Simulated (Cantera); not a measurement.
Feed: 1 mol C2H5OH, 2.6 mol NH3, 0.47 mol N2, equilibrated at 0.300 bar.

These are equilibrium values from Cantera (NASA tables, ideal gas, pure condensed phases), not measurements of a reactor. Candidate condensed phases: C, C6H6, C7H8, C8H18, H2O; 136 gas species. The numbers say what is thermodynamically allowed, not how fast it happens. All values below are at 1648 K.

Base state: H2 0.713, N2 0.183, CO 0.103, HCN 0.000985, CH4 0.000204, H 0.000137, C2H2 (acetylene) 3.19e-5, HNC 2.57e-5 (mole fractions); condensed: C(graphite).

Question: What changes in the equilibrium state with this change: 0.22 mol CO2 added?

Answer: 
| species | before | after |
|---|---|---|
| H2 | 0.713 | 0.682 |
| N2 | 0.183 | 0.175 |
| CO | 0.103 | 0.142 |
| H2O | 1.44e-5 | 1.90e-5 |
| CH4 | 0.000204 | 0.000187 |
| HNC | 2.57e-5 | 2.46e-5 |
| HCN | 0.000985 | 0.000942 |
| C(graphite), mol | 0.988 | 0.768 |
